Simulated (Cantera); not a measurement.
Standard-state values (1 bar) from the NASA 1993 polynomials, evaluated with Cantera. Values are per mole of reaction as written; species without (g) are pure solids or liquids, kept so even where they would boil at 1 bar.

2 O3(g) + 3 Zr = 3 ZrO2(g), with ΔH° = -1142.2 kJ and ΔS° = 226.5 J/K at 300 K.

Problem. How far is the shortcut ΔG° ≈ ΔH°(300 K) − T·ΔS°(300 K) from the full temperature-dependent value at 1723, 1823, 1923, 2023, 2123, 2223, 2323, 2423, 2523, 2623, 2723 K?

Solution. 
```
T (K)  shortcut (kJ)  full (kJ)  difference (kJ)  difference in log10 K  condensed phases
-----  -------------  ---------  ---------------  ---------------------  ----------------
1723         -1532.5    -1489.5            -42.9                   1.30             Zr(β)
1823         -1555.1    -1506.4            -48.7                   1.40             Zr(β)
1923         -1577.8    -1523.0            -54.8                   1.49             Zr(β)
2023         -1600.4    -1539.2            -61.2                   1.58             Zr(β)
2123         -1623.1    -1555.1            -68.0                   1.67             Zr(β)
2223         -1645.7    -1567.7            -78.0                   1.83             Zr(l)
2323         -1668.4    -1579.8            -88.6                   1.99             Zr(l)
2423         -1691.0    -1591.5            -99.6                   2.15             Zr(l)
2523         -1713.7    -1602.7           -111.0                   2.30             Zr(l)
2623         -1736.3    -1613.4           -122.9                   2.45             Zr(l)
2723         -1759.0    -1623.7           -135.3                   2.59             Zr(l)
```
The shortcut ignores heat capacities and the phase changes listed.
